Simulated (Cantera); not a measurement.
Feed: 1 mol Si, a varied amount of CO2, 560 mol N2, 0.025 mol H2O, equilibrated at 1 atm.

Cantera equilibrium calculation (NASA polynomials, part measured and part estimated; ideal gas, pure solids and liquids). Candidate condensed phases: C, C6H6, C7H8, C8H18, H2O, Si, SiC, SiO2, Si2N2O, Si3N4; 151 gas species. N2 is the only nitrogen source here; it is nearly inert below about 1500 K, so the nitride shown seldom forms there in practice. Mutual solubility and eutectic melting of coexisting phases are not modelled. The tables hold silica as quartz up to 1696 K and as liquid above; real silica turns to tridymite and cristobalite and melts near 1996 K. Gases not in the tables: Si(OH)4. Equilibrium is a limit: real reactors are often held back by kinetics, nucleation or transport.

Stable condensed phases, one row left out:

```
T in °C \ n(CO2) in mol
         0.11 0.13 0.15 0.18 0.22 0.26 0.32 0.38 0.45 0.54 0.65 0.78
   2000     A    A    A    A    A    A    B    B    B    B    B    B
   1850     C    C    C    C    C    C    C    D    D    D    D    E
   1700     C    C    C    C    C    C    C    C    C    C    C    C
   1400     F    F    F    F    F    F    F    F    F    G    G    G
   1250     H    H    H    H    H    H    I    I    I    G    G    G
   1100     H    H    H    H    H    I    I    I    I    G    G    G
    950     H    H    H    H    H    I    I    I    I    G    G    G
    800     H    H    H    H    H    I    I    I    I    G    G    G
```

A: Si; B: gas only; C: Si3N4; D: SiC + Si3N4; E: SiC; F: Si2N2O + Si3N4; G: SiO2 + Si2N2O; H: C + Si2N2O + Si3N4; I: C + Si2N2O.

Q: Give the row for 1550 °C.

A: 0.11: Si2N2O + Si3N4; 0.13: Si2N2O + Si3N4; 0.15: Si2N2O + Si3N4; 0.18: Si2N2O + Si3N4; 0.22: Si2N2O + Si3N4; 0.26: Si2N2O + Si3N4; 0.32: Si2N2O + Si3N4; 0.38: Si2N2O + Si3N4; 0.45: Si2N2O + Si3N4; 0.54: Si2N2O; 0.65: Si2N2O; 0.78: Si2N2O.
